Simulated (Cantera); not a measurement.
Standard-state values (1 bar) from the NASA 1993 polynomials, evaluated with Cantera. Values are per mole of reaction as written; species without (g) are pure solids or liquids, kept so even where they would boil at 1 bar. NbO: taken at fixed stoichiometry.

Between 300 and 2373 K, where is each reaction favourable under standard conditions?
- 2 NbO + O3(g) → Nb2O5
- 2 NO(g) + NbO → NbO2 + N2O(g)
- 5 O(g) + 2 Nb → Nb2O5


- 2 NbO + O3(g) → Nb2O5: ΔG° is -1144 kJ at 300 K and -809 kJ at 2373 K; it stays negative (K > 1). ΔH° is -1219 kJ and ΔS° -173 J/K at 2373 K.
- 2 NO(g) + NbO → NbO2 + N2O(g): ΔG° is -418 kJ at 300 K and -54 kJ at 2373 K; it stays negative (K > 1). ΔH° is -436 kJ and ΔS° -161 J/K at 2373 K.
- 5 O(g) + 2 Nb → Nb2O5: ΔG° is -2923 kJ at 300 K and -1429 kJ at 2373 K; it stays negative (K > 1). ΔH° is -2986 kJ and ΔS° -656 J/K at 2373 K.
